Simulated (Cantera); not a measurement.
A Cantera script and what it prints.

```python
import numpy as np
import cantera as ct

gas_names = """
    O F O2 F2
""".split()
cond_names = """
    SrF2(s) SrF2(L) SrO(s) SrO(L)
""".split()


def load(file, names, dense=False):
    # The tables refer to 1 bar. Condensed volumes are neglected.
    table = {s.name: s for s in ct.Species.list_from_file(file)}
    out = []
    for n in names:
        d = dict(table[n].input_data)
        d["thermo"] = dict(d["thermo"], **{"reference-pressure": 1e5})
        if dense:
            d["equation-of-state"] = {"model": "constant-volume", "density": "1e6 g/cm^3"}
        out.append(ct.Species.from_dict(d))
    return out


species = {s.name: s for s in load("nasa_gas.yaml", gas_names) + load("nasa_condensed.yaml", cond_names)}
# Each term lists the table entries of one substance; the one whose range holds T is used.
reactions = {
    'SrF2 + O(g) = 2 F(g) + SrO':
        [(-1, ['SrF2(s)', 'SrF2(L)']), (-1, ['O']), (2, ['F']), (1, ['SrO(s)', 'SrO(L)'])],
    'O2(g) + 2 SrF2 = 2 F2(g) + 2 SrO':
        [(-1, ['O2']), (-2, ['SrF2(s)', 'SrF2(L)']), (2, ['F2']), (2, ['SrO(s)', 'SrO(L)'])],
}


def pick(names, T):
    return next(species[n] for n in names if species[n].thermo.min_temp <= T <= species[n].thermo.max_temp)


results = []
for label, terms in reactions.items():
    print(label)
    print("     T/K   dH/kJ  dS/(J/K)   dG/kJ   log10 K")
    for T in [300, 1300, 1375, 1450, 1525, 1600, 1675]:
        used = [(nu, pick(names, T)) for nu, names in terms]
        dH = sum(nu * s.thermo.h(T) for nu, s in used) / 1e6
        dS = sum(nu * s.thermo.s(T) for nu, s in used) / 1e3
        dG = dH - T * dS / 1e3
        logK = -dG * 1e6 / (ct.gas_constant * T * np.log(10))
        results.append((label, T, dH, dS, dG, logK, [s.name for _, s in used]))
        print(f"{T:8g} {dH:8.1f} {dS:8.1f} {dG:8.1f} {logK:8.2f}")
```

Output:

```
SrF2 + O(g) = 2 F(g) + SrO
     T/K   dH/kJ  dS/(J/K)   dG/kJ   log10 K
     300    534.9    129.6    496.1   -86.37
    1300    526.9    121.0    369.6   -14.85
    1375    523.7    118.6    360.6   -13.70
    1450    519.7    115.8    351.8   -12.67
    1525    515.3    112.8    343.2   -11.76
    1600    510.8    110.0    334.9   -10.93
    1675    506.8    107.5    326.7   -10.19
O2(g) + 2 SrF2 = 2 F2(g) + 2 SrO
     T/K   dH/kJ  dS/(J/K)   dG/kJ   log10 K
     300   1250.6    146.7   1206.6  -210.09
    1300   1228.5    118.7   1074.2   -43.16
    1375   1221.9    113.8   1065.5   -40.48
    1450   1213.9    108.1   1057.1   -38.08
    1525   1204.9    102.0   1049.3   -35.94
    1600   1195.7     96.2   1041.8   -34.01
    1675   1187.5     91.1   1034.8   -32.27
```

Cantera with NASA thermochemical tables; ideal gases at 1 bar, condensed phases pure. Condensed species are held in their standard states even where they would react or evaporate.
